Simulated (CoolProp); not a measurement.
The fluid at 133.7 K and 11.3 MPa is throttled through a valve to 5.62 MPa with no heat exchange. The same conditions are run with several fluids, on thermodynamics alone (safety and materials aside).

Values from CoolProp's reference Helmholtz-energy equation of state of each fluid (fluorine: de Reuck 1990; CF4 (R14): Platzer 1990; CHF3 (R23): Penoncello 2003; ethane: Bücker 2006; methane: Setzmann 1991). The equations of Platzer and Polt are older, rougher fits.

| fluid | temperature change (K) | final density (kg/m³) |
|---|---|---|
| fluorine | -1.1 | 1100 |
| CF4 (R14) | +2.4 | ? |
| CHF3 (R23) | +2.1 | 1650 |
| ethane | ? | 603 |
| methane | ? | 392 |

Q: Fill in the missing entries.

A: 
- CF4 (R14), final density (kg/m³): 1670
- ethane, temperature change (K): +3.1
- methane, temperature change (K): +2.0
